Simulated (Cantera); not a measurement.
Cantera run:

```python
import numpy as np
import cantera as ct

gas_names = """
    O2 SO2
""".split()
cond_names = """
    Fe(a) FeO(s) FeS(c) Fe2O3(s) Fe2S3O12(s) Fe3O4(s)
""".split()


def load(file, names, dense=False):
    # The tables refer to 1 bar. Condensed volumes are neglected.
    table = {s.name: s for s in ct.Species.list_from_file(file)}
    out = []
    for n in names:
        d = dict(table[n].input_data)
        d["thermo"] = dict(d["thermo"], **{"reference-pressure": 1e5})
        if dense:
            d["equation-of-state"] = {"model": "constant-volume", "density": "1e6 g/cm^3"}
        out.append(ct.Species.from_dict(d))
    return out


species = {s.name: s for s in load("nasa_gas.yaml", gas_names) + load("nasa_condensed.yaml", cond_names)}
T = 1100
g = {n: (s.thermo.h(T) - T * s.thermo.s(T)) / (ct.gas_constant * T * np.log(10)) for n, s in species.items()}
valid = cond_names  # the entries whose range holds T


def stable(la, lb):
    # potentials (over RT ln 10) of the two non-metals from log10 p(O2) and log10 p(SO2) in bar
    mu = {}
    mu["O"] = (g["O2"] + la) / 2
    mu["S"] = (g["SO2"] + lb - 2 * mu["O"]) / 1
    cost = {}
    for n in valid:
        c = species[n].composition
        cost[n] = (g[n] - sum(c.get(e, 0) * m for e, m in mu.items())) / c["Fe"]
    return min(cost, key=cost.get)


results = []
for lb in [1, -0.5, -2, -3.5, -5, -6.5, -8, -9.5, -11, -12.5, -14, -15.5, -17, -18.5, -20]:
    row = [stable(la, lb) for la in [-20, -19, -18, -17, -16, -15, -14, -13, -12, -11, -10, -9, -8, -7, -6, -5, -4, -3, -2, -1, 0]]
    results.append(row)
    print(f"{lb:6.1f}  " + " ".join(f"{valid.index(n):x}" for n in row))
print("key: " + ", ".join(f"{i:x} {n}" for i, n in enumerate(valid)))
```

Result:

```
   1.0  2 2 2 2 2 2 2 2 5 5 5 5 3 3 3 3 3 3 3 3 4
  -0.5  2 2 2 2 2 2 2 2 5 5 5 5 3 3 3 3 3 3 3 3 3
  -2.0  2 2 2 2 2 2 2 5 5 5 5 5 3 3 3 3 3 3 3 3 3
  -3.5  2 2 2 2 2 2 5 5 5 5 5 5 3 3 3 3 3 3 3 3 3
  -5.0  2 2 2 2 2 5 5 5 5 5 5 5 3 3 3 3 3 3 3 3 3
  -6.5  2 2 2 2 1 5 5 5 5 5 5 5 3 3 3 3 3 3 3 3 3
  -8.0  2 2 2 1 1 5 5 5 5 5 5 5 3 3 3 3 3 3 3 3 3
  -9.5  2 2 1 1 1 5 5 5 5 5 5 5 3 3 3 3 3 3 3 3 3
 -11.0  0 1 1 1 1 5 5 5 5 5 5 5 3 3 3 3 3 3 3 3 3
 -12.5  0 1 1 1 1 5 5 5 5 5 5 5 3 3 3 3 3 3 3 3 3
 -14.0  0 1 1 1 1 5 5 5 5 5 5 5 3 3 3 3 3 3 3 3 3
 -15.5  0 1 1 1 1 5 5 5 5 5 5 5 3 3 3 3 3 3 3 3 3
 -17.0  0 1 1 1 1 5 5 5 5 5 5 5 3 3 3 3 3 3 3 3 3
 -18.5  0 1 1 1 1 5 5 5 5 5 5 5 3 3 3 3 3 3 3 3 3
 -20.0  0 1 1 1 1 5 5 5 5 5 5 5 3 3 3 3 3 3 3 3 3
key: 0 Fe(a), 1 FeO(s), 2 FeS(c), 3 Fe2O3(s), 4 Fe2S3O12(s), 5 Fe3O4(s)
```

Source: NASA polynomial tables (part measured, part estimated), evaluated in Cantera. FeO, FeS: taken at fixed stoichiometry. Part of the grid cannot be reached: there another gas would pass 10 bar, or a non-metal would condense.
